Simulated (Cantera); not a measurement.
Charge: 1 mol C2H5OH, a varied amount of H2O, 19 mol N2, 15 mol H2, at 1.33 mbar.

Equilibrium computed with Cantera from the NASA thermochemical tables; the gas is ideal and each condensed phase is pure. Candidate condensed phases: C, C6H6, C7H8, C8H18, H2O; 136 gas species. Rates play no part.

Stable condensed phases, one row left out:

```
T in °C \ n(H2O) in mol
         0.22 0.26 0.31 0.36 0.43 0.51  0.6 0.71 0.85    1  1.2  1.4  1.7
   2177     A    A    A    A    A    A    A    A    A    A    A    A    A
   2027     A    A    A    A    A    A    A    A    A    A    A    A    A
   1877     B    B    B    B    B    A    A    A    A    A    A    A    A
   1577     B    B    B    B    B    B    B    B    A    A    A    A    A
   1427     B    B    B    B    B    B    B    B    B    A    A    A    A
   1277     B    B    B    B    B    B    B    B    B    A    A    A    A
   1127     B    B    B    B    B    B    B    B    B    A    A    A    A
    977     B    B    B    B    B    B    B    B    B    A    A    A    A
    827     B    B    B    B    B    B    B    B    B    A    A    A    A
    677     B    B    B    B    B    B    B    B    B    A    A    A    A
    527     B    B    B    B    B    B    B    B    B    B    A    A    A
```

A: gas only; B: C.

**Question.** Give the row for 1727 °C.

**Answer.** 0.22: C; 0.26: C; 0.31: C; 0.36: C; 0.43: C; 0.51: C; 0.6: C; 0.71: gas only; 0.85: gas only; 1: gas only; 1.2: gas only; 1.4: gas only; 1.7: gas only.
